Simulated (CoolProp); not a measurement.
A single-stage vapour-compression cycle with the fluid: evaporating at 242.15 K (dew point), condensing at 267.15 K (bubble point), superheat 5 K, subcooling 0 K, compressor efficiency 0.85, no pressure losses. The same conditions are run with several fluids, on thermodynamics alone (safety and materials aside).

Values from CoolProp's reference Helmholtz-energy equation of state of each fluid (R21: Platzer 1990; CH2F2 (R32): Tillner-Roth 1997; propane: Lemmon 2009; c-C4F8 (RC318): Platzer 1990; R1123: Akasaka 2020; n-perfluorobutane: Gao 2022). The equations of Platzer and Polt are older, rougher fits.

Rank R21, CH2F2 (R32), propane, c-C4F8 (RC318), R1123, n-perfluorobutane by cooling COP, highest first.

R21 (7.57), propane (7.44), c-C4F8 (RC318) (7.30), CH2F2 (R32) (7.26), R1123 (7.17), n-perfluorobutane (7.05)

```
fluid              pressure ratio  discharge temperature (K)  refrigerating effect (kJ/kg)  volumetric capacity (kJ/m³)
-----------------  --------------  -------------------------  ----------------------------  ---------------------------
R21                          3.43                      303.2                           237                          192
CH2F2 (R32)                  2.55                      306.1                           321                         2290
propane                      2.44                      283.1                           362                         1320
c-C4F8 (RC318)               3.21                      268.4                           104                          323
R1123                        2.35                      284.4                           171                         2890
n-perfluorobutane            3.24                      267.1                          83.6                          261
```

The compression ends wet for: n-perfluorobutane.
